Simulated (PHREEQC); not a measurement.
Solution (25 °C): 0.031 mol/kgw HCl, 0.13 mol/kgw FeCl3 and 0.0046 mol/kgw KCl. Closed to the air; pH follows from the charge balance.

Equilibrium calculation in PHREEQC: ion-association model, phreeqc.dat.

Q: Give the saturation index SI = log(IAP/K) of Fe(OH)3(a) (Fe(OH)3), Sylvite (KCl), Hematite (Fe2O3), Goethite (FeOOH), before anything precipitates. Which could form?

A: Fe(OH)3(a) -2.83; Sylvite -4.12; Hematite +8.14; Goethite +3.07. Supersaturated: Hematite, Goethite. (pH 1.55.)
